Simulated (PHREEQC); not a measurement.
PHREEQC input (ion-association model, phreeqc.dat):

```
SOLUTION_MASTER_SPECIES
  Tma  Tma+  0  Tma  74.145  # tetramethylammonium, taken as a free cation
SOLUTION_SPECIES
  Tma+ = Tma+
    -log_k 0
    -gamma 4.0 0
SOLUTION 1
  temp 25
  units mmol/kgw
  pH 7 charge
  Br 1.94
  Ba 0.97
  Tma 0.25
  Si 0.024
END
```

Output (species under 1e-08 mol/kgw left out):

```
Initial solution 1.

-----------------------------Solution composition------------------------------

	Elements           Molality       Moles

	Ba                9.700e-04   9.700e-04
	Br                1.940e-03   1.940e-03
	Si                2.400e-05   2.400e-05
	Tma               2.500e-04   2.500e-04

----------------------------Description of solution----------------------------

                                       pH  =  10.331      Charge balance
                                       pe  =   4.000
    Specific Conductance (µS/cm,  25°C)  = 297
                        Density (g/cm³)  =   0.99732
                               Volume (L)  =   1.00300
                        Activity of water  =   1.000
                 Ionic strength (mol/kgw)  =   3.159e-03
                       Mass of water (kg)  =   1.000e+00
                 Total alkalinity (eq/kg)  =   2.500e-04
                       Temperature (°C)  =  25.00
                  Electrical balance (eq)  =  -2.997e-14
 Percent error, 100*(Cat-|An|)/(Cat+|An|)  =  -0.00
                               Iterations  =   8
                                  Total H  = 1.110127e+02
                                  Total O  = 5.550654e+01

----------------------------Distribution of species----------------------------

                                               Log       Log       Log    mole V
   Species          Molality    Activity  Molality  Activity     Gamma  cm³/mol

   OH-             2.309e-04   2.170e-04    -3.637    -3.664    -0.027     -4.08
   H2O             5.551e+01   9.999e-01     1.744    -0.000     0.000     18.07
Ba            9.700e-04
   Ba+2            9.694e-04   7.590e-04    -3.013    -3.120    -0.106    -12.67
   BaOH+           5.857e-07   5.513e-07    -6.232    -6.259    -0.026     (0)
Br            1.940e-03
   Br-             1.940e-03   1.822e-03    -2.712    -2.739    -0.027     24.58
Si            2.400e-05
   H3SiO4-         1.848e-05   1.737e-05    -4.733    -4.760    -0.027     28.00
   H4SiO4          5.492e-06   5.496e-06    -5.260    -5.260     0.000     52.08
   H2SiO4-2        3.222e-08   2.534e-08    -7.492    -7.596    -0.104     (0)
Tma           2.500e-04
   Tma+            2.500e-04   2.351e-04    -3.602    -3.629    -0.027     (0)

------------------------------Saturation indices-------------------------------

  Phase               SI** log IAP   log K(298 K,   1 atm)

  Chalcedony       -1.71     -5.26   -3.55  SiO2
  H2(g)           -28.71    -31.81   -3.10  H2
  H2O(g)           -1.50     -0.00    1.50  H2O
  O2(g)           -25.86    -28.76   -2.89  O2
  Quartz           -1.28     -5.26   -3.98  SiO2
  SiO2(a)          -2.55     -5.26   -2.71  SiO2

**For a gas, SI = log10(fugacity). Fugacity = pressure * phi / 1 atm.
  For ideal gases, phi = 1.
```

Precipitation was switched off in this run. Complexes and solids missing from the database can't appear. (CH3)4N+ isn't in the database: it is added as a free cation with an ion size of 4 Å. Rows of some solids may be left out of the saturation table. The pe isn't typed and stays at its default of 4, so the indices of metals, sulfur and redox gases mean little. The printed conductance leaves out ions that have no diffusion coefficient in the database.
